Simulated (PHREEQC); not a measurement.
# Acid mine or pickling water

A made-up water analysis in mg/L, 6.9 °C, pH 3.91, pe 12.8: Na 69.4; K 53.4; Ca 126; Mg 99.7; Cl 242; S(6) as SO4 624; Sr 39.3; Li 0.0653.

Valence states are taken as typed.

All values are PHREEQC results (ion-association model, phreeqc.dat), not measurements.

No solid was allowed to form.

Problem. Predict the ionic strength, charge-balance error, specific conductance.

Solution. ionic strength 0.0283 mol/kgw; charge-balance error 0.4 %; specific conductance 1220 µS/cm.

Problem. In which forms is S present?

Solution. SO4-2 77 %, MgSO4 11 %, CaSO4 9.1 %, SrSO4 1.3 %, NaSO4- 0.6 % of the S.

Saturation is exceeded, for instance for Celestite; the values hold only as long as no solid forms. Species that the database lacks are ignored. At this temperature some constants are extrapolated from 25 °C, and those without enthalpy data are left unchanged.
